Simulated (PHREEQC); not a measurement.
0.069 g of hydrous ferric oxide (600 m²/g; 0.2 weak and 0.005 strong sites per Fe, Dzombak-Morel constants, diffuse double layer) in 1 kg of water with 0.01 mol/kgw of an inert sodium salt and 3.6e-06 mol NaAsO2 and 1.1e-05 mol NaF, at 25 °C; the pH is set by adding NaOH or the inert anion's acid. The system is closed to oxygen. No CO2 enters from the air. Precipitation was switched off in this run.

Base run: PHREEQC, ion-association model, wateq4f.dat. Each further column changes one thing. The table gives As sorbed (%).

| pH | base | no electrostatic term (-no_edl) | background salt from 0.01 to 0.001 mol/kgw | oxide from 0.069 to 0.35 g/kgw |
|---|---|---|---|---|
| 3 | 80.1 | 0.2 | 91.0 | 95.9 |
| 3.67 | 91.0 | 0.9 | 94.9 | (withheld) |
| 4.33 | 94.5 | 4.2 | 95.9 | 99.0 |
| 5.67 | 96.4 | (withheld) | (withheld) | 99.3 |
| 6.33 | 96.7 | 79.5 | 96.7 | 99.3 |
| 7 | 96.7 | 92.9 | 96.7 | 99.3 |
| 7.67 | 96.7 | 96.2 | 96.7 | 99.3 |
| 8.33 | 96.2 | 96.1 | 96.3 | 99.3 |
| 9.67 | 86.4 | 56.8 | (withheld) | 97.0 |
| 10.33 | 61.8 | 10.4 | 64.1 | 89.2 |
| 11 | 24.8 | (withheld) | 27.8 | (withheld) |

Q: Some entries are withheld; supply them.

A: 
- 3.67, oxide from 0.069 to 0.35 g/kgw: 98.3
- 5.67, no electrostatic term (-no_edl): 48.1
- 5.67, background salt from 0.01 to 0.001 mol/kgw: 96.6
- 9.67, background salt from 0.01 to 0.001 mol/kgw: 87.1
- 11, no electrostatic term (-no_edl): 6.7
- 11, oxide from 0.069 to 0.35 g/kgw: 62.6

The oxide is taken as insoluble; below pH 4 it would dissolve.
